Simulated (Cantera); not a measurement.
A perfectly stirred reactor is fed with C2H6 : O2 : N2 = 1 : 2.92 : 11 (molar parts), equivalence ratio 1.2, at 2.10 bar; it is adiabatic with a 675 K inlet, and is followed from long to short residence time, starting on the burning branch (τ in s: 0.064, 0.033, 0.017, 0.0091, 0.0048, 0.0025, 0.0013, 0.00068, 0.00036, 0.00019, 9.8e-05, 5.1e-05, 2.7e-05).

Computed with Cantera and GRI-Mech 3.0 (53 species, 325 reactions).

Question: Predict: blow-out, bracketed by the residence times tried; x(C2H6) at τ = 64.0 ms; x(O2) at τ = 64.0 ms; x(NO2) at τ = 64.0 ms; x(N2O) at τ = 64.0 ms; x(HCN) at τ = 64.0 ms; x(C2H6) at τ = 1.30 ms; x(O2) at τ = 1.30 ms; x(NO2) at τ = 1.30 ms; x(N2O) at τ = 1.30 ms; x(HCN) at τ = 1.30 ms.

Answer: 
```
Quantity                                                                          Result
------------------------------------------------  --------------------------------------
blow-out, bracketed by the residence times tried  burning at 27.0 µs, the shortest tried
x(C2H6) at τ = 64.0 ms                                                           1.13e-7
x(O2) at τ = 64.0 ms                                                            0.000716
x(NO2) at τ = 64.0 ms                                                            6.98e-8
x(N2O) at τ = 64.0 ms                                                            7.96e-8
x(HCN) at τ = 64.0 ms                                                            9.49e-7
x(C2H6) at τ = 1.30 ms                                                           4.48e-6
x(O2) at τ = 1.30 ms                                                             0.00352
x(NO2) at τ = 1.30 ms                                                            6.43e-8
x(N2O) at τ = 1.30 ms                                                            1.13e-7
x(HCN) at τ = 1.30 ms                                                            6.27e-6
```
